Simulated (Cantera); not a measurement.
What does this Cantera script print?

```python
import numpy as np
import cantera as ct

gas_names = """
    C CH CH2 CH3 CH2OH CH3O CH4 CH3OH CN CO CO2 COOH C2 C2H CHCO,ketyl C2H2,acetylene C2H2,vinylidene
    CH2CO,ketene C2H3,vinyl CH3CN CH3CO,acetyl C2H4 C2H4O,ethylen CH3CHO,ethanal CH3COOH (HCOOH)2 C2H5
    C2H6 CH3OCH3 C2H5OH CCN CNC C2N2 C2O C3 C3H3,propargyl C3H4,allene C3H4,propyne C3H4,cyclo-
    C3H5,allyl C3H6,propylene C3H6,cyclo- C3H6O C3H7,n-propyl C3H7,i-propyl C3H8 C3H8O,1propanol
    C3H8O,2propanol C3O2 C4 C4H2 C4H4,1,3-cyclo- C4H6,butadiene C4H6,2-butyne C4H6,cyclo- C4H8,1-butene
    C4H8,cis2-buten C4H8,tr2-butene C4H8,isobutene C4H8,cyclo- (CH3COOH)2 C4H9,n-butyl C4H9,i-butyl
    C4H9,s-butyl C4H9,t-butyl C4H10,isobutane C4H10,n-butane C4N2 C5 C5H6,1,3cyclo- C5H8,cyclo-
    C5H10,1-pentene C5H10,cyclo- C5H11,pentyl C5H11,t-pentyl C5H12,n-pentane C5H12,i-pentane
    CH3C(CH3)2CH3 C6H2 C6H5,phenyl C6H5O,phenoxy C6H6 C6H5OH,phenol C6H10,cyclo- C6H12,1-hexene
    C6H12,cyclo- C6H13,n-hexyl C7H7,benzyl C7H8 C7H8O,cresol C7H14,1-heptene C7H15,n-heptyl
    C7H16,n-heptane C8H8,styrene C8H10,ethylbenz C8H16,1-octene C8H17,n-octyl C8H18,isooctane
    C8H18,n-octane C9H19,n-nonyl C10H8,naphthale C10H21,n-decyl C12H9,o-bipheny C12H10,bipheny H HCN HCO
    HCCN HNC HNCO HNO HNO2 HNO3 HO2 H2 HCHO,formaldehy HCOOH H2O H2O2 N NCO NH NH2 NH3 NH2OH NO NO2 NO3
    N2 N2H2 N2H4 N2O O OH O2 O3 Ti TiO TiO2
""".split()
cond_names = """
    C(gr) C6H6(L) C7H8(L) C8H18(L),n-octa H2O(s) H2O(L) Ti(a) Ti(b) Ti(L) TiC(s) TiC(L) TiN(s) TiN(L)
    TiO(a) TiO(b) TiO(L) TiO2(ru) TiO2(L) Ti2O3(a) Ti2O3(b) Ti2O3(L) Ti3O5(a) Ti3O5(b) Ti3O5(L) Ti4O7(s)
    Ti4O7(L)
""".split()


def load(file, names, dense=False):
    # The tables refer to 1 bar. Condensed volumes are neglected.
    table = {s.name: s for s in ct.Species.list_from_file(file)}
    out = []
    for n in names:
        d = dict(table[n].input_data)
        d["thermo"] = dict(d["thermo"], **{"reference-pressure": 1e5})
        if dense:
            d["equation-of-state"] = {"model": "constant-volume", "density": "1e6 g/cm^3"}
        out.append(ct.Species.from_dict(d))
    return out


gas = ct.Solution(thermo="ideal-gas", species=load("nasa_gas.yaml", gas_names))
cond = {s.name: ct.Solution(thermo="fixed-stoichiometry", species=[s], name=s.name)
        for s in load("nasa_condensed.yaml", cond_names, dense=True)}
atoms = {
    'Ti(NMe2)4': {'Ti': 1, 'C': 8, 'H': 24, 'N': 4},
    'O2': {'O': 2},
}
top_T = {'C(gr)': 4500}  # K; cautious upper limits of use, not melting points


def equilibrate(T, P, feed):
    n = {}
    for name, mol in feed.items():
        for a, k in atoms[name].items():
            n[a] = n.get(a, 0.0) + k * mol
    gas.TPX = T, P, n
    mass = sum(n.values()) * gas.mean_molecular_weight
    gas.equilibrate("TP")
    valid = [c for c in cond.values() if c.min_temp <= T <= top_T.get(c.name, c.max_temp)]
    mix = ct.Mixture([(gas, mass / gas.mean_molecular_weight)] + [(c, 0.0) for c in valid])
    mix.T, mix.P = T, P
    mix.equilibrate("TP", solver="vcs", rtol=1e-11, max_steps=5000)
    return mix


results = []
feed = {'Ti(NMe2)4': 1, 'O2': 0.87}  # mol
T = 1723.15  # K
P = 1000  # Pa
mix = equilibrate(T, P, feed)
results.append((T, P, feed, dict(zip(mix.species_names, mix.species_moles))))
print(gas.report(threshold=0.001))
for i in range(1, mix.n_phases):
    print(f"{mix.phase(i).name:16s} {mix.phase_moles(i):12.5e} mol")
```

It prints:

```
       temperature   1723.2 K
          pressure   1000 Pa
           density   0.00057263 kg/m^3
  mean mol. weight   8.2042 kg/kmol
   phase of matter   gas

                          1 kg             1 kmol
                     ---------------   ---------------
          enthalpy        3.9813e+06        3.2663e+07  J
   internal energy         2.235e+06        1.8336e+07  J
           entropy             29695        2.4363e+05  J/K
    Gibbs function       -4.7188e+07       -3.8714e+08  J
 heat capacity c_p            4118.3             33787  J/K
 heat capacity c_v            3104.9             25473  J/K

                      mass frac. Y      mole frac. X     chem. pot. / RT
                     ---------------   ---------------   ---------------
                CO           0.37712           0.11046           -41.729
                 H        0.00019563         0.0015922           -11.948
               HCN         0.0042368         0.0012862           -30.967
                H2           0.18681           0.76025           -23.895
                N2           0.43127            0.1263           -33.123
     [ +134 minor]        0.00036603        0.00011623

C(gr)             5.23684e+00 mol
Ti(b)             0.00000e+00 mol
TiC(s)            1.00000e+00 mol
TiN(s)            0.00000e+00 mol
TiO(b)            0.00000e+00 mol
TiO2(ru)          0.00000e+00 mol
Ti2O3(b)          0.00000e+00 mol
Ti3O5(b)          0.00000e+00 mol
Ti4O7(s)          0.00000e+00 mol
```

Equilibrium computed with Cantera from the NASA thermochemical tables; the gas is ideal and each condensed phase is pure. The feed counts by its element totals alone. TiC: taken at fixed stoichiometry.
